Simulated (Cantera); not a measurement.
Source: NASA polynomial tables (part measured, part estimated), evaluated in Cantera. Values are per mole of reaction as written; species without (g) are pure solids or liquids, kept so even where they would boil at 1 bar. ZrN: taken at fixed stoichiometry.

Question: Between 923 and 1123 K, where is each reaction favourable under standard conditions?
- 2 ZrO2(g) + 6 NH3(g) = 2 ZrN + 9 H2(g) + 4 NO(g)
- 6 ZrO2(g) + 6 NH3(g) = 4 O3(g) + 6 ZrN + 9 H2(g)

Answer: 
- 2 ZrO2(g) + 6 NH3(g) = 2 ZrN + 9 H2(g) + 4 NO(g): ΔG° is 66 kJ at 923 K and -41 kJ at 1123 K; it changes sign between 1023 and 1073 K. ΔH° is 563 kJ and ΔS° 538 J/K at 1123 K.
- 6 ZrO2(g) + 6 NH3(g) = 4 O3(g) + 6 ZrN + 9 H2(g): ΔG° is 697 kJ at 923 K and 743 kJ at 1123 K; it stays positive (K < 1). ΔH° is 497 kJ and ΔS° -219 J/K at 1123 K.
